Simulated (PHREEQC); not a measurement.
Part of a PHREEQC output (ion-association model, phreeqc.dat) (species under 1e-09 mol/kgw left out):

```
Initial solution 1.

-----------------------------Solution composition------------------------------

	Elements           Molality       Moles

	Cl                2.000e-02   2.000e-02
	Cu(2)             1.100e-02   1.100e-02
	K                 2.000e-02   2.000e-02
	N(5)              7.600e-01   7.600e-01
	S(6)              1.100e-02   1.100e-02

----------------------------Description of solution----------------------------

                                       pH  =   0.249      Charge balance
                                       pe  =   4.000
    Specific Conductance (µS/cm,  20°C)  = 188440
                        Density (g/cm³)  =   1.02528
                               Volume (L)  =   1.02522
                        Activity of water  =   0.973
                 Ionic strength (mol/kgw)  =   8.035e-01
                       Mass of water (kg)  =   1.000e+00
                 Total alkalinity (eq/kg)  =  -7.600e-01
                       Temperature (°C)  =  20.00
                  Electrical balance (eq)  =   4.691e-12
 Percent error, 100*(Cat-|An|)/(Cat+|An|)  =   0.00
                               Iterations  =  11
                                  Total H  = 1.117724e+02
                                  Total O  = 5.783022e+01

----------------------------Distribution of species----------------------------

                                               Log       Log       Log    mole V
   Species          Molality    Activity  Molality  Activity     Gamma  cm³/mol

   H+              7.500e-01   5.632e-01    -0.125    -0.249    -0.124      0.00
   H2O             5.551e+01   9.733e-01     1.744    -0.012     0.000     18.05
Cl            2.000e-02
   Cl-             1.990e-02   1.239e-02    -1.701    -1.907    -0.206     18.67
   CuCl+           1.004e-04   6.215e-05    -3.998    -4.207    -0.208      3.38
   CuCl2           3.253e-07   3.914e-07    -6.488    -6.407     0.080     24.79
Cu(2)         1.100e-02
   Cu+2            1.084e-02   2.391e-03    -1.965    -2.621    -0.656    -25.25
   CuCl+           1.004e-04   6.215e-05    -3.998    -4.207    -0.208      3.38
   CuSO4           6.086e-05   7.323e-05    -4.216    -4.135     0.080     12.42
   CuCl2           3.253e-07   3.914e-07    -6.488    -6.407     0.080     24.79
K             2.000e-02
   K+              1.998e-02   1.228e-02    -1.699    -1.911    -0.211      9.57
   KSO4-           1.837e-05   1.227e-05    -4.736    -4.911    -0.175     34.74
N(5)          7.600e-01
   NO3-            7.600e-01   4.363e-01    -0.119    -0.360    -0.241     29.87
S(6)          1.100e-02
   HSO4-           1.001e-02   7.645e-03    -1.999    -2.117    -0.117     40.63
   SO4-2           9.080e-04   1.554e-04    -3.042    -3.809    -0.767     16.91
   CuSO4           6.086e-05   7.323e-05    -4.216    -4.135     0.080     12.42
   KSO4-           1.837e-05   1.227e-05    -4.736    -4.911    -0.175     34.74

------------------------------Saturation indices-------------------------------

  Phase               SI** log IAP   log K(293 K,   1 atm)

  H2(g)            -8.54    -11.63   -3.09  H2
  H2O(g)           -1.65     -0.01    1.63  H2O
  O2(g)           -67.94    -70.79   -2.85  O2
  Sylvite          -4.69     -3.82    0.87  KCl

**For a gas, SI = log10(fugacity). Fugacity = pressure * phi / 1 atm.
  For ideal gases, phi = 1.
```

Problem. What share of the S does its main species hold, and what mean charge does dissolved S carry?

Solution. HSO4- holds 91 % of the S; over all its species the charge per S is -1.08.

This is a speciation only: nothing precipitates in the calculation. The ionic strength is past about 0.7 mol/kgw, beyond the range of this activity model, so the values are rough. Complexes and solids missing from the database can't appear. Rows of some solids may be left out of the saturation table. The pe isn't typed and stays at its default of 4, so the indices of metals, sulfur and redox gases mean little.
